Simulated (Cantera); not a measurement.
Mixture: C₂H₄ : O₂ : N₂ = 1 : 4.76 : 17.9 (molar parts), equivalence ratio 0.63, at 1.01 bar, adiabatic and at constant volume. Ignition delay is the time to a rise of 400 K.

Detailed kinetics in Cantera: GRI-Mech 3.0 (53 species, 325 reactions). GRI-Mech 3.0 was tuned for natural gas; its chemistry of ethylene as a main component is partial and can be far from experiment.

**Question.** At T0 = 1275 K, what is the delay, and which 7 reactions control it most (d ln τ / d ln k, from doubling and halving each rate constant)?

**Answer.** The delay is 0.134 ms.
| reaction | d ln τ / d ln k | faster rate |
|---|---|---|
| C2H4 + O <=> CH2CHO + H | -0.89 | shortens it |
| C2H3 + O2 <=> CH2CHO + O | -0.86 | shortens it |
| C2H4 + O <=> CH3 + HCO | 0.82 | lengthens it |
| H + O2 <=> O + OH | -0.75 | shortens it |
| C2H3 + O2 <=> CH2O + HCO | 0.74 | lengthens it |
| C2H4 + OH <=> C2H3 + H2O | -0.23 | shortens it |
| C2H4 + H (+M) <=> C2H5 (+M) | 0.16 | lengthens it |
